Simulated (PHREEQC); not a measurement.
Synthetic water in mmol/kgw, 20 °C, pH 6.66: Na 116; K 3.71; Ca 30; Mg 20.5; Cl 216; S(6) 5.16; Alkalinity (meq/kgw) 0.314; B 2; Ba 0.01.

Cl is adjusted to close the charge balance.
Valence states are taken as typed.

Computed with PHREEQC (Pitzer model, pitzer.dat).

```yaml
ionic_strength: 0.276 mol/kgw
activity_of_water: 0.994
specific_conductance: 18400 µS/cm
density: 1.008 g/cm³
osmotic_coefficient: 0.893
```

| species | molality | activity | log γ |
|---|---|---|---|
| Cl- | 0.210 | 0.146 | -0.159 |
| Na+ | 0.116 | 0.0862 | -0.129 |
| Ca+2 | 0.0300 | 0.00870 | -0.537 |
| Mg+2 | 0.0205 | 0.00628 | -0.514 |
| SO4-2 | 0.00516 | 0.000736 | -0.846 |
| K+ | 0.00371 | 0.00265 | -0.145 |
| B(OH)3 | 0.00199 | 0.00202 | 0.006 |
| HCO3- | 0.000300 | 0.000226 | -0.123 |
| CO2 | 0.000113 | 0.000117 | 0.016 |
| Ba+2 | 1.00e-5 | 2.63e-6 | -0.579 |
| B(OH)4- | 9.22e-6 | 5.28e-6 | -0.242 |
| CaB(OH)4+ | 2.91e-6 | 2.05e-6 | -0.151 |
| MgB(OH)4+ | 1.16e-6 | 8.31e-7 | -0.144 |
| CO3-2 | 2.83e-7 | 4.25e-8 | -0.824 |
| H+ | 2.79e-7 | 2.19e-7 | -0.105 |
| MgCO3 | 2.10e-7 | 2.10e-7 | 0.000 |

Precipitation was switched off in this run. Saturation is exceeded, for instance for Barite; the values hold only as long as no solid forms.
